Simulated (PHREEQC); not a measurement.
Predominance of S at 10 °C: total S 0.0002 mol/kgw, in an inert sodium salt; pH is set by adding NaOH or an inert acid, and the ionic strength runs from 0.10 to 0.23 mol/kgw over the map. No CO2 enters from the air. The second axis is pe, inside the stability field of water, with full redox equilibrium. The run lets Mirabilite, Sulfur precipitate or redissolve, and no other solid. The polysulfide entries of wateq4f.dat were taken out for this run. Each point names the form that holds most of the S.

All values are PHREEQC results (ion-association model, wateq4f.dat), not measurements.

### Question
Which form predominates at each of these points? (1) pH 8, pe 7 (Eh 0.39 V); (2) pH 10, pe -8 (Eh -0.45 V); (3) pH 9, pe -7 (Eh -0.39 V); (4) pH 1, pe 2 (Eh 0.11 V); (5) pH 11, pe -5 (Eh -0.28 V); (6) pH 2, pe 1 (Eh 0.06 V).

### Answer
(1) SO4-2; (2) HS-; (3) HS-; (4) H2S (aq); (5) SO4-2; (6) H2S (aq).

Phases and species missing from the database can't appear, and slow reactions may keep a real system off this map. Constants without temperature data keep their 25 °C values here.
